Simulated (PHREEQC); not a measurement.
Part of a PHREEQC output (ion-association model, phreeqc.dat) (species under 1e-09 mol/kgw left out):

```
Initial solution 1.

-----------------------------Solution composition------------------------------

	Elements           Molality       Moles

	B                 2.700e-03   2.700e-03
	Cl                4.300e-03   4.300e-03
	F                 1.374e-01   1.374e-01
	N(-3)             3.900e-02   3.900e-02
	Si                8.100e-03   8.100e-03

----------------------------Description of solution----------------------------

                                       pH  =   2.507      Charge balance
                                       pe  =   4.000
    Specific Conductance (µS/cm,  20°C)  = 4167
                        Density (g/cm³)  =   1.00013
                               Volume (L)  =   1.00366
                        Activity of water  =   0.998
                 Ionic strength (mol/kgw)  =   5.074e-02
                       Mass of water (kg)  =   1.000e+00
                 Total alkalinity (eq/kg)  =  -1.027e-01
                       Temperature (°C)  =  20.00
                  Electrical balance (eq)  =  -1.767e-14
 Percent error, 100*(Cat-|An|)/(Cat+|An|)  =  -0.00
                               Iterations  =  12
                                  Total H  = 1.112307e+02
                                  Total O  = 5.550623e+01

----------------------------Distribution of species----------------------------

                                               Log       Log       Log    mole V
   Species          Molality    Activity  Molality  Activity     Gamma  cm³/mol

   H+              3.640e-03   3.109e-03    -2.439    -2.507    -0.068      0.00
   H2O             5.551e+01   9.977e-01     1.744    -0.001     0.000     18.05
B             2.700e-03
   BF4-            2.684e-03   2.205e-03    -2.571    -2.657    -0.085     (0)
   BF3OH-          1.601e-05   1.316e-05    -4.796    -4.881    -0.085     (0)
   BF2(OH)2-       3.256e-07   2.675e-07    -6.487    -6.573    -0.085     (0)
   H3BO3           1.212e-08   1.226e-08    -7.917    -7.912     0.005     38.83
Cl            4.300e-03
   Cl-             4.300e-03   3.503e-03    -2.367    -2.456    -0.089     18.08
F             1.374e-01
   HF              5.529e-02   5.594e-02    -1.257    -1.252     0.005     12.26
   F-              1.615e-02   1.311e-02    -1.792    -1.882    -0.091     -1.21
   SiF6-2          8.100e-03   3.764e-03    -2.092    -2.424    -0.333     42.93
   HF2-            3.285e-03   2.699e-03    -2.483    -2.569    -0.085     21.98
   BF4-            2.684e-03   2.205e-03    -2.571    -2.657    -0.085     (0)
   BF3OH-          1.601e-05   1.316e-05    -4.796    -4.881    -0.085     (0)
   BF2(OH)2-       3.256e-07   2.675e-07    -6.487    -6.573    -0.085     (0)
N(-3)         3.900e-02
   NH4+            3.900e-02   3.125e-02    -1.409    -1.505    -0.096     17.94
   NH3             3.952e-09   3.999e-09    -8.403    -8.398     0.005     24.19
Si            8.100e-03
   SiF6-2          8.100e-03   3.764e-03    -2.092    -2.424    -0.333     42.93

------------------------------Saturation indices-------------------------------

  Phase               SI** log IAP   log K(293 K,   1 atm)

  Chalcedony       -7.88    -11.49   -3.61  SiO2
  H2(g)           -13.05    -16.14   -3.09  H2
  H2O(g)           -1.63     -0.00    1.63  H2O
  NH3(g)          -10.30     -8.40    1.90  NH3
  O2(g)           -58.88    -61.74   -2.85  O2
  Quartz           -7.43    -11.49   -4.06  SiO2
  SiO2(a)          -8.73    -11.49   -2.75  SiO2

**For a gas, SI = log10(fugacity). Fugacity = pressure * phi / 1 atm.
  For ideal gases, phi = 1.
```

What share of the F does its main species hold, and what mean charge does dissolved F carry?

HF holds 40 % of the F; over all its species the charge per F is -0.28.

This is a speciation only: nothing precipitates in the calculation. SiF6-2 is the database's only silicon fluoride. Real BF4- forms and hydrolyses slowly; the run takes it at equilibrium. Rows of some solids may be left out of the saturation table. The pe isn't typed and stays at its default of 4, so the indices of metals, sulfur and redox gases mean little. The printed conductance leaves out ions that have no diffusion coefficient in the database.
